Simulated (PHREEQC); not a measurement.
Part of a PHREEQC output (ion-association model, wateq4f.dat) (species under 1e-09 mol/kgw left out):

```
Initial solution 1.

-----------------------------Solution composition------------------------------

	Elements           Molality       Moles

	B                 4.800e-03   4.800e-03
	Cl                1.200e-03   1.200e-03
	F                 1.000e+00   1.000e+00
	Li                1.200e-03   1.200e-03
	Na                2.400e-03   2.400e-03

----------------------------Description of solution----------------------------

                                       pH  =   1.612      Charge balance
                                       pe  =   4.000
                        Activity of water  =   0.988
                 Ionic strength (mol/kgw)  =   3.158e-02
                       Mass of water (kg)  =   1.000e+00
                 Total alkalinity (eq/kg)  =  -9.976e-01
                       Temperature (°C)  =  25.00
                  Electrical balance (eq)  =  -6.537e-14
 Percent error, 100*(Cat-|An|)/(Cat+|An|)  =  -0.00
                               Iterations  =  11
                                  Total H  = 1.119956e+02
                                  Total O  = 5.550622e+01

----------------------------Distribution of species----------------------------

                                               Log       Log       Log    mole V
   Species          Molality    Activity  Molality  Activity     Gamma  cm³/mol

   H+              2.799e-02   2.441e-02    -1.553    -1.612    -0.059      0.00
   H2O             5.551e+01   9.881e-01     1.744    -0.005     0.000     18.07
B             4.800e-03
   BF4-            4.795e-03   3.997e-03    -2.319    -2.398    -0.079     (0)
   BF3OH-          5.113e-06   4.262e-06    -5.291    -5.370    -0.079     (0)
   BF2(OH)2-       2.026e-08   1.688e-08    -7.693    -7.773    -0.079     (0)
Cl            1.200e-03
   Cl-             1.200e-03   1.010e-03    -2.921    -2.996    -0.075     (0)
F             1.000e+00
   HF              3.386e-01   3.411e-01    -0.470    -0.467     0.003     (0)
   H2F2            3.010e-01   3.032e-01    -0.521    -0.518     0.003     (0)
   HF2-            1.450e-02   1.219e-02    -1.839    -1.914    -0.075     (0)
   F-              1.108e-02   9.317e-03    -1.955    -2.031    -0.075     (0)
   BF4-            4.795e-03   3.997e-03    -2.319    -2.398    -0.079     (0)
   NaF             1.080e-05   1.087e-05    -4.967    -4.964     0.003     (0)
   BF3OH-          5.113e-06   4.262e-06    -5.291    -5.370    -0.079     (0)
   BF2(OH)2-       2.026e-08   1.688e-08    -7.693    -7.773    -0.079     (0)
Li            1.200e-03
   Li+             1.200e-03   1.028e-03    -2.921    -2.988    -0.067     (0)
Na            2.400e-03
   Na+             2.389e-03   2.028e-03    -2.622    -2.693    -0.071     (0)
   NaF             1.080e-05   1.087e-05    -4.967    -4.964     0.003     (0)

------------------------------Saturation indices-------------------------------

  Phase               SI** log IAP   log K(298 K,   1 atm)

  H2(g)           -11.22    -14.37   -3.15  H2
  H2O(g)           -1.52     -0.01    1.51  H2O
  Halite           -7.27     -5.69    1.58  NaCl
  O2(g)           -60.75    -63.64   -2.89  O2

**For a gas, SI = log10(fugacity). Fugacity = pressure * phi / 1 atm.
  For ideal gases, phi = 1.
```

**Question.** What share of the F does its main species hold, and what mean charge does dissolved F carry?

**Answer.** H2F2 holds 60 % of the F; over all its species the charge per F is -0.03.

This is a speciation only: nothing precipitates in the calculation. Species that the database lacks are ignored. wateq4f.dat counts part of the HF as a dimer, H2F2, which phreeqc.dat doesn't know; its constant is uncertain. Real BF4- forms and hydrolyses slowly; the run takes it at equilibrium. Rows of some solids may be left out of the saturation table. The pe isn't typed and stays at its default of 4, so the indices of metals, sulfur and redox gases mean little.
